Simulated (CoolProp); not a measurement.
The fluid at 286.32 K and 0.239 MPa flows at 0.21 m/s in a round tube of 1 mm bore and 0.25 µm roughness, fully developed (64/Re and Nu = 3.66 if laminar; Colebrook and Gnielinski if turbulent). The same conditions are run with several fluids, on thermodynamics alone (safety and materials aside).

Values from CoolProp's reference Helmholtz-energy equation of state of each fluid (R407C: Lemmon 2003; C2F6 (R116): Lemmon 2006; R134a: Tillner-Roth 1994; ammonia: Gao 2020; CHF3 (R23): Penoncello 2003). Blends and air are pseudo-pure fits.

```tsv
fluid	Reynolds number	Darcy friction factor	pressure drop (Pa/m)	heat-transfer coefficient (W/(m² K))	mass flow (kg/h)
R407C	162	0.395	78.9	45.7	0.00538
C2F6 (R116)	221	0.289	91.0	51.0	0.00847
R134a	202	0.317	75.9	45.8	0.00646
ammonia	38.5	1.66	[?]	88.2	[?]
CHF3 (R23)	105	0.609	96.4	48.3	[?]
```

Task: Some entries are withheld; supply them.

Result: 
- ammonia, pressure drop (Pa/m): 64.6
- ammonia, mass flow (kg/h): 0.00105
- CHF3 (R23), mass flow (kg/h): 0.00426

Transport values come from each fluid's own correlations; those of C2F6 (R116), R134a are estimates that may be off by 10 % or more.
